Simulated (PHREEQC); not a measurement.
PHREEQC input (Pitzer model, pitzer.dat):

```
SOLUTION 1
  temp 25
  units mol/kgw
  pH 7 charge
  Cl 4.26
  Ca 1.95
  Sr 0.18
END
```

Output (species under 1e-10 mol/kgw left out):

```
Initial solution 1.

-----------------------------Solution composition------------------------------

	Elements           Molality       Moles

	Ca                1.950e+00   1.950e+00
	Cl                4.260e+00   4.260e+00
	Sr                1.800e-01   1.800e-01

----------------------------Description of solution----------------------------

                                       pH  =   5.914      Charge balance
                                       pe  =   4.000
    Specific Conductance (µS/cm,  25°C)  = 127182
                        Density (g/cm³)  =   1.17486
                               Volume (L)  =   1.05966
                        Activity of water  =   0.848
                 Ionic strength (mol/kgw)  =   6.390e+00
                       Mass of water (kg)  =   1.000e+00
                 Total alkalinity (eq/kg)  =   4.164e-16
                       Temperature (°C)  =  25.00
                  Electrical balance (eq)  =   5.940e-15
 Percent error, 100*(Cat-|An|)/(Cat+|An|)  =   0.00
                               Iterations  =   7
                         Gamma iterations  =   5
                      Osmotic coefficient  =   1.42871
                         Density of water  =   0.99704
                                  Total H  = 1.110124e+02
                                  Total O  = 5.550622e+01

----------------------------Distribution of species----------------------------

                                                    MacInnes  MacInnes
                                MacInnes       Log       Log       Log    mole V
   Species          Molality    Activity  Molality  Activity     Gamma  cm³/mol

   OH-             2.999e-07   7.046e-09    -6.523    -8.152    -1.629      5.21
   H+              2.999e-07   1.219e-06    -6.523    -5.914     0.609      0.00
   H2O             5.551e+01   8.483e-01     1.744    -0.071     0.000     18.07
Ca            1.950e+00
   Ca+2            1.950e+00   3.169e+00     0.290     0.501     0.211    -14.12
Cl            4.260e+00
   Cl-             4.260e+00   2.647e+00     0.629     0.423    -0.207     20.15
Sr            1.800e-01
   Sr+2            1.800e-01   2.347e-01    -0.745    -0.629     0.115     -8.92

------------------------------Saturation indices-------------------------------

  Phase               SI** log IAP   log K(298 K,   1 atm)

  H2O(g)           -1.57     -0.07    1.50  H2O
  Portlandite     -10.61    -15.80   -5.19  Ca(OH)2

**For a gas, SI = log10(fugacity). Fugacity = pressure * phi / 1 atm.
  For ideal gases, phi = 1.
```

No solid was allowed to form. Rows of some solids may be left out of the saturation table. The pe isn't typed and stays at its default of 4, so the indices of metals, sulfur and redox gases mean little.
